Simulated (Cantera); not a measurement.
Charge: 1 mol Pb, 0.32 mol NH3, a varied amount of CO, held at 6.60 bar.

Method: chemical equilibrium by Gibbs-energy minimisation in Cantera with the NASA 1993 tables (ideal gas, pure condensed phases). Candidate condensed phases: C, C6H6, C7H8, C8H18, H2O, Pb, PbO, PbO2, Pb3O4; 139 gas species. The numbers say what is thermodynamically allowed, not how fast it happens.

Stable condensed phases, one row left out:

```
T in K \ n(CO) in mol
         4.2 5.4   7 9.1  12  15  20  26
   2048    A   A   A   A   A   A   A   A
   1748    B   B   B   B   B   B   B   B
   1598    B   B   B   B   B   B   B   B
   1448    B   B   B   B   B   B   B   B
   1298    B   B   B   B   B   B   B   B
   1148    B   B   B   B   B   B   B   B
    998    B   B   B   B   B   B   B   B
    848    B   B   B   B   B   B   B   B
```

A: gas only; B: C + Pb.

Question: Give the row for 1898 K.

Answer: 4.2: Pb; 5.4: Pb; 7: Pb; 9.1: Pb; 12: gas only; 15: gas only; 20: C; 26: C.
